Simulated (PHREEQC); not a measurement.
Part of a PHREEQC output (ion-association model, phreeqc.dat) (species under 1e-09 mol/kgw left out):

```
Initial solution 1.

-----------------------------Solution composition------------------------------

	Elements           Molality       Moles

	Cu(2)             3.900e-02   3.900e-02
	S(6)              4.240e-02   4.240e-02

----------------------------Description of solution----------------------------

                                       pH  =   2.509      Charge balance
                                       pe  =   4.000
    Specific Conductance (µS/cm,  20°C)  = 4995
                        Density (g/cm³)  =   1.00468
                               Volume (L)  =   1.00187
                        Activity of water  =   0.999
                 Ionic strength (mol/kgw)  =   9.597e-02
                       Mass of water (kg)  =   1.000e+00
                 Total alkalinity (eq/kg)  =  -6.800e-03
                       Temperature (°C)  =  20.00
                  Electrical balance (eq)  =   3.180e-14
 Percent error, 100*(Cat-|An|)/(Cat+|An|)  =   0.00
                               Iterations  =   9
                                  Total H  = 1.110192e+02
                                  Total O  = 5.567582e+01

----------------------------Distribution of species----------------------------

                                               Log       Log       Log    mole V
   Species          Molality    Activity  Molality  Activity     Gamma  cm³/mol

   H+              3.741e-03   3.098e-03    -2.427    -2.509    -0.082      0.00
   H2O             5.551e+01   9.988e-01     1.744    -0.001     0.000     18.05
Cu(2)         3.900e-02
   Cu+2            2.297e-02   9.369e-03    -1.639    -2.028    -0.389    -25.95
   CuSO4           1.603e-02   1.639e-02    -1.795    -1.786     0.010     12.42
   CuOH+           3.904e-08   3.021e-08    -7.408    -7.520    -0.111     (0)
S(6)          4.240e-02
   SO4-2           2.331e-02   8.872e-03    -1.632    -2.052    -0.420     14.80
   CuSO4           1.603e-02   1.639e-02    -1.795    -1.786     0.010     12.42
   HSO4-           3.059e-03   2.402e-03    -2.514    -2.619    -0.105     40.15

------------------------------Saturation indices-------------------------------

  Phase               SI** log IAP   log K(293 K,   1 atm)

  H2(g)           -13.06    -16.15   -3.09  H2
  H2O(g)           -1.63     -0.00    1.63  H2O
  O2(g)           -58.88    -61.73   -2.85  O2

**For a gas, SI = log10(fugacity). Fugacity = pressure * phi / 1 atm.
  For ideal gases, phi = 1.
```

Q: What share of the S does its main species hold, and what mean charge does dissolved S carry?

A: SO4-2 holds 55 % of the S; over all its species the charge per S is -1.17.

No solid was allowed to form. Rows of some solids may be left out of the saturation table. The pe isn't typed and stays at its default of 4, so the indices of metals, sulfur and redox gases mean little.
